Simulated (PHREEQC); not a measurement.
PHREEQC input (ion-association model, wateq4f.dat):

```
SOLUTION 1
  temp 75
  units mmol/kgw
  pH 7 charge
  Cl 2.688
  Mg 0.094
END
```

Output (species under 1e-12 mol/kgw left out):

```
Initial solution 1.

-----------------------------Solution composition------------------------------

	Elements           Molality       Moles

	Cl                2.688e-03   2.688e-03
	Mg                9.400e-05   9.400e-05

----------------------------Description of solution----------------------------

                                       pH  =   2.628      Charge balance
                                       pe  =   4.000
                        Activity of water  =   1.000
                 Ionic strength (mol/kgw)  =   2.782e-03
                       Mass of water (kg)  =   1.000e+00
                 Total alkalinity (eq/kg)  =  -2.500e-03
                       Temperature (°C)  =  75.00
                  Electrical balance (eq)  =   6.105e-13
 Percent error, 100*(Cat-|An|)/(Cat+|An|)  =   0.00
                               Iterations  =   7
                                  Total H  = 1.110149e+02
                                  Total O  = 5.550622e+01

----------------------------Distribution of species----------------------------

                                               Log       Log       Log    mole V
   Species          Molality    Activity  Molality  Activity     Gamma  cm³/mol

   H+              2.500e-03   2.357e-03    -2.602    -2.628    -0.026      0.00
   OH-             8.832e-11   8.280e-11   -10.054   -10.082    -0.028     (0)
   H2O             5.551e+01   9.999e-01     1.744    -0.000     0.000     18.48
Cl            2.688e-03
   Cl-             2.688e-03   2.520e-03    -2.571    -2.599    -0.028     (0)
Mg            9.400e-05
   Mg+2            9.400e-05   7.332e-05    -4.027    -4.135    -0.108     (0)
   MgOH+           5.739e-12   5.397e-12   -11.241   -11.268    -0.027     (0)

------------------------------Saturation indices-------------------------------

  Phase               SI** log IAP   log K(348 K,   1 atm)

  Brucite         -12.87      1.12   13.99  Mg(OH)2
  H2(g)           -13.26    -16.59   -3.34  H2
  H2O(g)           -0.40     -0.00    0.40  H2O
  O2(g)           -42.28    -45.38   -3.10  O2

**For a gas, SI = log10(fugacity). Fugacity = pressure * phi / 1 atm.
  For ideal gases, phi = 1.
```

Precipitation was switched off in this run. Complexes and solids missing from the database can't appear. At this temperature some constants are extrapolated from 25 °C, and those without enthalpy data are left unchanged. Rows of some solids may be left out of the saturation table. The pe isn't typed and stays at its default of 4, so the indices of metals, sulfur and redox gases mean little. Solids whose constants lack an enthalpy keep their 25 °C log K in the table.
